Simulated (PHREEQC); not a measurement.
PHREEQC input (ion-association model, phreeqc.dat):

```
SOLUTION 1
  temp 35
  units mol/kgw
  pH 7 charge
  Na 0.0038
  N(5) 0.0006
  Mn(2) 0.0003
END
```

Output (species under 1e-10 mol/kgw left out):

```
Initial solution 1.

-----------------------------Solution composition------------------------------

	Elements           Molality       Moles

	Mn(2)             3.000e-04   3.000e-04
	N(5)              6.000e-04   6.000e-04
	Na                3.800e-03   3.800e-03

----------------------------Description of solution----------------------------

                                       pH  =  11.197      Charge balance
                                       pe  =   4.000
    Specific Conductance (µS/cm,  35°C)  = 1102
                        Density (g/cm³)  =   0.99423
                               Volume (L)  =   1.00601
                        Activity of water  =   1.000
                 Ionic strength (mol/kgw)  =   4.170e-03
                       Mass of water (kg)  =   1.000e+00
                 Total alkalinity (eq/kg)  =   3.800e-03
                       Temperature (°C)  =  35.00
                  Electrical balance (eq)  =   2.168e-18
 Percent error, 100*(Cat-|An|)/(Cat+|An|)  =   0.00
                               Iterations  =  11
                                  Total H  = 1.110162e+02
                                  Total O  = 5.551182e+01

----------------------------Distribution of species----------------------------

                                               Log       Log       Log    mole V
   Species          Molality    Activity  Molality  Activity     Gamma  cm³/mol

   OH-             3.533e-03   3.288e-03    -2.452    -2.483    -0.031     -3.81
   H2O             5.551e+01   9.999e-01     1.744    -0.000     0.000     18.12
Mn(2)         3.000e-04
   MnOH+           2.620e-04   2.444e-04    -3.582    -3.612    -0.030     (0)
   Mn+2            3.614e-05   2.748e-05    -4.442    -4.561    -0.119    -20.26
   Mn(OH)3-        1.815e-06   1.693e-06    -5.741    -5.771    -0.030     (0)
N(5)          6.000e-04
   NO3-            6.000e-04   5.580e-04    -3.222    -3.253    -0.032     30.34
Na            3.800e-03
   Na+             3.800e-03   3.542e-03    -2.420    -2.451    -0.031     -0.97

------------------------------Saturation indices-------------------------------

  Phase               SI** log IAP   log K(308 K,   1 atm)

  H2(g)           -30.46    -33.58   -3.12  H2
  H2O(g)           -1.26     -0.00    1.26  H2O
  Hausmannite      25.25     83.89   58.64  Mn3O4
  Manganite         7.69     33.03   25.34  MnOOH
  O2(g)           -19.13    -22.09   -2.96  O2
  Pyrochroite       2.63     17.83   15.20  Mn(OH)2
  Pyrolusite        8.39     48.23   39.83  MnO2:H2O

**For a gas, SI = log10(fugacity). Fugacity = pressure * phi / 1 atm.
  For ideal gases, phi = 1.
```

This is a speciation only: nothing precipitates in the calculation. Complexes and solids missing from the database can't appear. Rows of some solids may be left out of the saturation table. The pe isn't typed and stays at its default of 4, so the indices of metals, sulfur and redox gases mean little. The printed conductance leaves out ions that have no diffusion coefficient in the database. Solids whose constants lack an enthalpy keep their 25 °C log K in the table.
